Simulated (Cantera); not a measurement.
# Silicon carbide growth: SiH₄ + CH₄ + H₂

A closed system holds: 1 mol SiH₄, 1.1 mol CH₄, a varied amount of H₂, at 0.100 bar.

Cantera equilibrium calculation (NASA polynomials, part measured and part estimated; ideal gas, pure solids and liquids). Candidate condensed phases: C, C₆H₆, C₇H₈, C₈H₁₈, Si, SiC; 87 gas species. Rates play no part.

Stable condensed phases:

```
T in K \ n(H₂) in mol
         7.9  11  14  19  26  35  47
   2450    A   A   A   A   A   A   A
   2350    B   A   A   A   A   A   A
   2250    B   B   A   A   A   A   A
   2150    B   B   B   B   A   A   A
   2050    B   B   B   B   B   B   A
   1950    B   B   B   B   B   B   B
   1850    B   B   B   B   B   B   B
   1750    B   B   B   B   B   B   B
   1650    B   B   B   B   B   B   B
   1550    B   B   B   B   B   B   B
   1450    B   B   B   B   B   B   B
   1350    B   B   B   B   B   B   B
```

A: SiC; B: C + SiC.
